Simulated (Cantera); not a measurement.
A Cantera script and what it prints.

```python
import numpy as np
import cantera as ct

gas_names = """
    NO2 NO N N2
""".split()
cond_names = """
    Cu(cr) Cu(L) Cu2O(s) Cu2O(L) CuO(s)
""".split()


# ... load() reads the species with a 1 bar reference pressure and builds the phases ...
species = {s.name: s for s in load("nasa_gas.yaml", gas_names) + load("nasa_condensed.yaml", cond_names)}
# Each term lists the table entries of one substance; the one whose range holds T is used.
reactions = {
    'NO2(g) + 2 Cu = NO(g) + Cu2O':
        [(-1, ['NO2']), (-2, ['Cu(cr)', 'Cu(L)']), (1, ['NO']), (1, ['Cu2O(s)', 'Cu2O(L)'])],
    '2 CuO + N(g) = 2 Cu + NO2(g)':
        [(-2, ['CuO(s)']), (-1, ['N']), (2, ['Cu(cr)', 'Cu(L)']), (1, ['NO2'])],
    'N2(g) + 4 Cu2O = 2 NO2(g) + 8 Cu':
        [(-1, ['N2']), (-4, ['Cu2O(s)', 'Cu2O(L)']), (2, ['NO2']), (8, ['Cu(cr)', 'Cu(L)'])],
}


def pick(names, T):
    return next(species[n] for n in names if species[n].thermo.min_temp <= T <= species[n].thermo.max_temp)


results = []
for label, terms in reactions.items():
    print(label)
    print("     T/K   dH/kJ  dS/(J/K)   dG/kJ   log10 K")
    for T in [300, 625, 675, 725, 775, 825, 875, 925, 975, 1025, 1075, 1125]:
        used = [(nu, pick(names, T)) for nu, names in terms]
        dH = sum(nu * s.thermo.h(T) for nu, s in used) / 1e6
        dS = sum(nu * s.thermo.s(T) for nu, s in used) / 1e3
        dG = dH - T * dS / 1e3
        logK = -dG * 1e6 / (ct.gas_constant * T * np.log(10))
        results.append((label, T, dH, dS, dG, logK, [s.name for _, s in used]))
        print(f"{T:8g} {dH:8.1f} {dS:8.1f} {dG:8.1f} {logK:8.2f}")
```

Result:

```
NO2(g) + 2 Cu = NO(g) + Cu2O
     T/K   dH/kJ  dS/(J/K)   dG/kJ   log10 K
     300   -113.6     -3.3   -112.6    19.61
     625   -111.7      1.1   -112.4     9.39
     675   -111.4      1.5   -112.5     8.70
     725   -111.1      1.9   -112.5     8.11
     775   -110.9      2.3   -112.6     7.59
     825   -110.6      2.6   -112.8     7.14
     875   -110.4      2.9   -112.9     6.74
     925   -110.1      3.2   -113.1     6.38
     975   -109.9      3.4   -113.2     6.07
    1025   -109.6      3.7   -113.4     5.78
    1075   -109.4      3.9   -113.6     5.52
    1125   -109.1      4.1   -113.8     5.28
2 CuO + N(g) = 2 Cu + NO2(g)
     T/K   dH/kJ  dS/(J/K)   dG/kJ   log10 K
     300   -126.4     67.8   -146.7    25.55
     625   -133.8     51.2   -165.8    13.86
     675   -135.0     49.4   -168.3    13.03
     725   -136.1     47.8   -170.8    12.30
     775   -137.3     46.3   -173.1    11.67
     825   -138.4     44.9   -175.4    11.10
     875   -139.5     43.6   -177.6    10.60
     925   -140.5     42.4   -179.7    10.15
     975   -141.6     41.3   -181.8     9.74
    1025   -142.7     40.2   -183.9     9.37
    1075   -143.7     39.2   -185.9     9.03
    1125   -144.7     38.3   -187.8     8.72
N2(g) + 4 Cu2O = 2 NO2(g) + 8 Cu
     T/K   dH/kJ  dS/(J/K)   dG/kJ   log10 K
     300    751.2    184.4    695.9  -121.16
     625    745.8    172.6    637.9   -53.31
     675    744.8    171.0    629.3   -48.70
     725    743.7    169.6    620.8   -44.73
     775    742.7    168.1    612.4   -41.27
     825    741.6    166.8    604.0   -38.24
     875    740.5    165.5    595.7   -35.56
     925    739.4    164.3    587.4   -33.17
     975    738.3    163.1    579.3   -31.03
    1025    737.2    162.0    571.1   -29.10
    1075    736.0    160.9    563.1   -27.36
    1125    734.9    159.9    555.0   -25.77
```

Source: NASA polynomial tables (part measured, part estimated), evaluated in Cantera. Condensed species are held in their standard states even where they would react or evaporate.
